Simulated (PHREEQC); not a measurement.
Brine: an equilibrium model

Make-up at 25 °C: 0.65 mol MgCl2 and 0.012 mol H3BO3 per kg of water. Closed to the air; pH follows from the charge balance.

All values are PHREEQC results (Pitzer model, pitzer.dat), not measurements.

### Question
Give the saturation index SI = log(IAP/K) of Bischofite (MgCl2:6H2O), Boric_acid,s (B(OH)3), before anything precipitates. Which could form?

### Answer
Bischofite -5.56; Boric_acid,s -1.79. All of them are undersaturated. (pH 4.96.)

In brines, pH and single-ion activities rest on the MacInnes convention.
